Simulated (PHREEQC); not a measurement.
Predominance of Ca at 40 °C: total Ca 0.0007 mol/kgw, in an inert sodium salt; pH is set by adding NaOH or an inert acid, and the ionic strength runs from 0.0052 to 0.76 mol/kgw over the map. No CO2 enters from the air. The second axis is log10 of total F in mol/kgw; Ca is present as Ca, under 0.21 atm of O2. Only these solids could form: Fluorite, Portlandite.  Each point names the form that holds most of the Ca.

Equilibrium calculation in PHREEQC: ion-association model, wateq4f.dat.

```
log total F | pH from 4 to 13 in steps of 0.75
    -1 | b b b b b b b b b b b b b
  -1.5 | b b b b b b b b b b b b b
    -2 | b b b b b b b b b b b b b
  -2.5 | b b b b b b b b b b b b b
    -3 | a a a a a a a a a a a a c
  -3.5 | a a a a a a a a a a a a c
    -4 | a a a a a a a a a a a a c
  -4.5 | a a a a a a a a a a a a c
    -5 | a a a a a a a a a a a a c
  -5.5 | a a a a a a a a a a a a c
    -6 | a a a a a a a a a a a a c
  -6.5 | a a a a a a a a a a a a c
    -7 | a a a a a a a a a a a a c
```

Key: a = Ca+2, b = Fluorite (solid), c = Portlandite (solid).

Phases and species missing from the database can't appear, and slow reactions may keep a real system off this map. Away from 25 °C the constants follow the database's enthalpies or fits; those with neither stay at their 25 °C values.
